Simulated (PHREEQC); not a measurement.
**Buffer**

Make-up at 48 °C: 0.03 mol/kgw KH2PO4, 0.047 mol/kgw NH3 and 0.21 mol/kgw NaCl. Closed to the air; pH follows from the charge balance.

Equilibrium calculation in PHREEQC: ion-association model, phreeqc.dat.

Give the saturation index SI = log(IAP/K) of Sylvite (KCl), Halite (NaCl), before anything precipitates. Which could form?

Sylvite -3.55; Halite -3.26. All of them are undersaturated. (pH 8.58.)

Constants without temperature data keep their 25 °C values here.

A positive SI says that a solid can form, not how fast.
